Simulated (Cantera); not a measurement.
A Cantera script and its output.

```python
import numpy as np
import cantera as ct

gas = ct.Solution("gri30.yaml")
gas.TPX = 750, 460000, {'C2H4': 1, 'O2': 1.76, 'N2': 6.64}
inlet = ct.Reservoir(gas, clone=True)
gas.equilibrate("HP")  # start burning
reactor = ct.IdealGasConstPressureReactor(gas, energy="on", clone=False)
exhaust = ct.Reservoir(gas, clone=True)
tau = [0.24, 0.06, 0.015, 0.0038, 0.00096, 0.00024, 6.1e-05, 1.5e-05, 3.9e-06][0]
for a, b in ((inlet, reactor), (reactor, exhaust)):
    ct.MassFlowController(a, b, mdot=lambda t: reactor.mass / tau)
net = ct.ReactorNet([reactor])
show = ['C2H4', 'O2', 'HCN', 'NO', 'H']

rows = []
print(f"{'tau/s':>10s}{'T/K':>9s}" + "".join(f"{s:>11s}" for s in show))
for tau in [0.24, 0.06, 0.015, 0.0038, 0.00096, 0.00024, 6.1e-05, 1.5e-05, 3.9e-06]:
    net.initial_time = 0.0
    net.advance(30 * tau)
    before = gas.X
    net.advance(40 * tau)
    drift = np.max(np.abs(gas.X - before) / (gas.X + 1e-9))
    rows.append([gas.T, *gas[show].X, drift])
    print(f"{tau:10.3e}{gas.T:9.1f}" + "".join(f"{x:11.3e}" for x in gas[show].X))
```

Result:

```
     tau/s      T/K       C2H4         O2        HCN         NO          H
 2.400e-01   2397.0  2.273e-07  8.738e-06  1.390e-06  1.188e-04  2.153e-03
 6.000e-02   2395.2  8.558e-07  1.869e-05  5.017e-06  1.774e-04  2.318e-03
 1.500e-02   2391.1  2.996e-06  5.122e-05  1.859e-05  2.722e-04  2.718e-03
 3.800e-03   2383.7  9.606e-06  1.466e-04  5.855e-05  3.681e-04  3.462e-03
 9.600e-04   2371.5  2.952e-05  4.177e-04  1.524e-04  4.237e-04  4.620e-03
 2.400e-04   2351.1  9.339e-05  1.216e-03  3.206e-04  4.204e-04  6.045e-03
 6.100e-05   2312.2  3.205e-04  3.670e-03  4.419e-04  3.329e-04  7.260e-03
 1.500e-05   2199.8  1.464e-03  1.292e-02  2.543e-04  1.419e-04  7.438e-03
 3.900e-06    750.0  1.064e-01  1.872e-01 -5.416e-20 -9.230e-21 -3.942e-24
```

Model: GRI-Mech 3.0 (53 species, 325 reactions), integrated in Cantera. GRI-Mech 3.0 was tuned for natural gas; its chemistry of ethylene as a main component is partial and can be far from experiment.
